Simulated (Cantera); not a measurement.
What does this Cantera script print?

```python
import numpy as np
import cantera as ct

gas_names = """
    C CF CF2 CF3 CF4 C2 C2F2 C2F4 C3 C4 C5 F F2
""".split()
cond_names = """
    C(gr)
""".split()


# ... load() reads the species with a 1 bar reference pressure and builds the phases ...
atoms = {
    'CF4': {'C': 1, 'F': 4},
    'F2': {'F': 2},
}
top_T = {'C(gr)': 4500}  # K; cautious upper limits of use, not melting points


# ... equilibrate(T, P, feed) seeds the gas with the atoms and calls Mixture.equilibrate('TP', solver="vcs", rtol=1e-11, max_steps=5000) ...
results = []
feed = {'CF4': 1, 'F2': 0.012}  # mol
P = 41  # Pa
for T in [1450, 1550, 1650, 1750, 1850, 1950, 2050, 2150, 2250, 2350, 2450, 2550]:
    mix = equilibrate(T, P, feed)
    results.append((T, P, feed, dict(zip(mix.species_names, mix.species_moles))))

top = {s: max(r[3][s] / sum(r[3][g] for g in gas_names) for r in results) for s in gas_names}
cols = sorted((s for s in top if top[s] > 1e-06), key=lambda s: -top[s])[:8]
seen = [c for c in cond_names if any(r[3].get(c, 0) > 1e-12 for r in results)]
print("log10 of partial pressures in bar; condensed amounts in mol")
print(f"{'T/K':>10s}" + "".join(f"{s[:9]:>10s}" for s in cols + seen))
for T, P, feed, n in results:
    ng = sum(n[g] for g in gas_names)
    print(f"{T:10.4g}" + "".join(f"{np.log10(max(n[s] / ng * P / 1e5, 1e-99)):10.3f}" for s in cols)
          + "".join(f"{n.get(c, 0):10.4g}" for c in seen))
```

Output:

```
log10 of partial pressures in bar; condensed amounts in mol
       T/K       CF4         F       CF2        CF       CF3        C3         C        C2     C(gr)
      1450    -3.398    -5.017   -10.238   -16.671    -9.241   -41.741   -25.296   -35.165         0
      1550    -3.398    -5.016    -8.120   -13.341    -7.980   -30.998   -20.688   -27.360         0
      1650    -3.399    -4.974    -6.343   -10.539    -6.914   -22.057   -16.804   -20.834         0
      1750    -3.416    -4.690    -5.280    -8.815    -6.234   -17.151   -14.368   -17.061         0
      1850    -3.474    -4.284    -4.680    -7.777    -5.822   -14.727   -12.845   -14.998         0
      1950    -3.636    -3.918    -4.256    -6.963    -5.565   -12.912   -11.598   -13.386         0
      2050    -4.054    -3.667    -3.987    -6.262    -5.526   -11.133   -10.426   -11.837         0
      2150    -4.858    -3.576    -3.897    -5.643    -5.780    -9.162    -9.243   -10.193         0
      2250    -5.862    -3.492    -4.088    -5.352    -6.283    -8.187    -8.439    -9.242    0.2864
      2350    -6.930    -3.446    -4.352    -5.146    -6.863    -7.384    -7.732    -8.432    0.5402
      2450    -7.997    -3.425    -4.639    -4.979    -7.461    -6.649    -7.083    -7.688    0.6808
      2550    -9.030    -3.418    -4.929    -4.838    -8.050    -5.973    -6.486    -7.004    0.7123
```

Cantera equilibrium calculation (NASA polynomials, part measured and part estimated; ideal gas, pure solids and liquids). Gases not in the tables: C2F6 and larger saturated fluorocarbons.
